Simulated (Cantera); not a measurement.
Standard-state values (1 bar) from the NASA 1993 polynomials, evaluated with Cantera. Values are per mole of reaction as written; species without (g) are pure solids or liquids, kept so even where they would boil at 1 bar. TiC, TiO: taken at fixed stoichiometry.

4 TiC + 7 NO2(g) ⇌ 4 C + Ti4O7 + 7 NO(g), with ΔH° = -2268.5 kJ and ΔS° = -80.8 J/K at 300 K.

**Question.** How far is the shortcut ΔG° ≈ ΔH°(300 K) − T·ΔS°(300 K) from the full temperature-dependent value at 1348, 1448, 1548, 1648, 1748, 1848, 1948, 2048, 2148 K?

**Answer.** 
```csv
T (K),shortcut (kJ),full (kJ),difference (kJ),difference in log10 K,condensed phases
1348,-2159.7,-2205.6,45.9,-1.78,"TiC(s), C(graphite), Ti4O7(s)"
1448,-2151.6,-2204.6,53.0,-1.91,"TiC(s), C(graphite), Ti4O7(s)"
1548,-2143.5,-2203.8,60.3,-2.03,"TiC(s), C(graphite), Ti4O7(s)"
1648,-2135.4,-2203.3,67.9,-2.15,"TiC(s), C(graphite), Ti4O7(s)"
1748,-2127.4,-2203.1,75.7,-2.26,"TiC(s), C(graphite), Ti4O7(s)"
1848,-2119.3,-2203.0,83.7,-2.37,"TiC(s), C(graphite), Ti4O7(s)"
1948,-2111.2,-2203.2,92.0,-2.47,"TiC(s), C(graphite), Ti4O7(s)"
2048,-2103.1,-2215.0,111.8,-2.85,"TiC(s), C(graphite), Ti4O7(l)"
2148,-2095.1,-2227.4,132.3,-3.22,"TiC(s), C(graphite), Ti4O7(l)"
```
The shortcut ignores heat capacities and the phase changes listed.
